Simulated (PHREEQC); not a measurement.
A solution holds 0.1 mol/kgw MgCl2, 0.0041 mol/kgw NaHCO3 and 3.8e-05 mol/kgw MgSO4, at 25 °C. Closed to the air; pH follows from the charge balance.

Equilibrium calculation in PHREEQC: ion-association model, wateq4f.dat.

```
quantity                    before     after
------------------------  --------  --------
pH                            7.57      5.97
ionic strength (mol/kgw)     0.302     0.345
HCO3- (mol/kgw)            0.00280  0.000744
MgHCO3+ (mol/kgw)          0.00107  0.000230
CO2 (mol/kgw)             0.000116   0.00119
MgCO3 (mol/kgw)            9.66e-5   5.13e-7
SI of Magnesite (MgCO3)      +1.06     -1.21
SI of Brucite (Mg(OH)2)      -3.22     -6.51
```

### Question
Which change was made?
(A) MgCl2 from 0.1 to 0.05 mol/kgw
(B) NaHCO3 from 0.0041 to 0.00082 mol/kgw
(C) MgSO4 replaced by NH4HSO4 at the same molality
(D) diluted 10-fold with water
(E) 0.037 mol/kgw NiSO4 added

### Answer
E, 0.037 mol/kgw NiSO4 added

This is a speciation only: nothing precipitates in the calculation. Some of these states are supersaturated (in Magnesite (slow to form), for instance).
